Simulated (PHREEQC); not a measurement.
Part of a PHREEQC output (ion-association model, phreeqc.dat) (species under 1e-09 mol/kgw left out):

```
Initial solution 1.

-----------------------------Solution composition------------------------------

	Elements           Molality       Moles

	K                 1.300e-02   1.300e-02
	N(5)              1.400e-03   1.400e-03
	P                 1.300e-02   1.300e-02

----------------------------Description of solution----------------------------

                                       pH  =   3.285      Charge balance
                                       pe  =   4.000
    Specific Conductance (µS/cm,  25°C)  = 1516
                        Density (g/cm³)  =   0.99829
                               Volume (L)  =   1.00357
                        Activity of water  =   1.000
                 Ionic strength (mol/kgw)  =   1.358e-02
                       Mass of water (kg)  =   1.000e+00
                 Total alkalinity (eq/kg)  =  -1.400e-03
                       Temperature (°C)  =  25.00
                  Electrical balance (eq)  =   5.772e-12
 Percent error, 100*(Cat-|An|)/(Cat+|An|)  =   0.00
                               Iterations  =  10
                                  Total H  = 1.110398e+02
                                  Total O  = 5.556242e+01

----------------------------Distribution of species----------------------------

                                               Log       Log       Log    mole V
   Species          Molality    Activity  Molality  Activity     Gamma  cm³/mol

   H+              5.745e-04   5.189e-04    -3.241    -3.285    -0.044      0.00
   H2O             5.551e+01   9.995e-01     1.744    -0.000     0.000     18.07
K             1.300e-02
   K+              1.300e-02   1.153e-02    -1.886    -1.938    -0.052      9.08
   KHPO4-          3.273e-08   2.922e-08    -7.485    -7.534    -0.049     38.21
N(5)          1.400e-03
   NO3-            1.400e-03   1.238e-03    -2.854    -2.907    -0.053     29.57
P             1.300e-02
   H2PO4-          1.217e-02   1.087e-02    -1.915    -1.964    -0.049     33.30
   H3PO4           8.276e-04   8.302e-04    -3.082    -3.081     0.001     47.41
   HPO4-2          2.058e-06   1.300e-06    -5.687    -5.886    -0.200      7.03
   KHPO4-          3.273e-08   2.922e-08    -7.485    -7.534    -0.049     38.21

------------------------------Saturation indices-------------------------------

  Phase               SI** log IAP   log K(298 K,   1 atm)

  H2(g)           -14.62    -17.72   -3.10  H2
  H2O(g)           -1.50     -0.00    1.50  H2O
  O2(g)           -54.05    -56.94   -2.89  O2

**For a gas, SI = log10(fugacity). Fugacity = pressure * phi / 1 atm.
  For ideal gases, phi = 1.
```

Task: What share of the P does its main species hold, and what mean charge does dissolved P carry?

Result: H2PO4- holds 94 % of the P; over all its species the charge per P is -0.94.

No solid was allowed to form. Species that the database lacks are ignored. Rows of some solids may be left out of the saturation table. The pe isn't typed and stays at its default of 4, so the indices of metals, sulfur and redox gases mean little.
